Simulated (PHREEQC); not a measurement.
Acid mine or pickling water (model solution)

Synthetic water in mmol/kgw, 25 °C, pH 3.22, pe 9.9: Na 4.05; K 6.7; Ca 12.6; Mg 19.7; Cl 3.3; S(6) 37.2; Zn 0.0286; Cu(2) 0.0154; Mn(2) 0.0249; Fe(3) 0.776; Ba 0.02.

Valence states are taken as typed.

All values are PHREEQC results (ion-association model, wateq4f.dat), not measurements.

The ionic strength comes out as 0.0885 mol/kgw and the total alkalinity comes out as -2.74 meq/kg. The charge-balance error is 1.4 %.

```tsv
species	molality	activity	log γ
SO4-2	0.0215	0.00835	-0.411
Mg+2	0.0109	0.00458	-0.377
MgSO4	0.00878	0.00896	0.009
Ca+2	0.00758	0.00307	-0.393
K+	0.00634	0.00490	-0.112
CaSO4	0.00500	0.00510	0.009
Na+	0.00389	0.00307	-0.102
Cl-	0.00330	0.00255	-0.112
```

No solid was allowed to form. The solution is supersaturated, for example in Barite, Jarosite-K, so a real one may precipitate; this is no full list. Species that the database lacks are ignored.
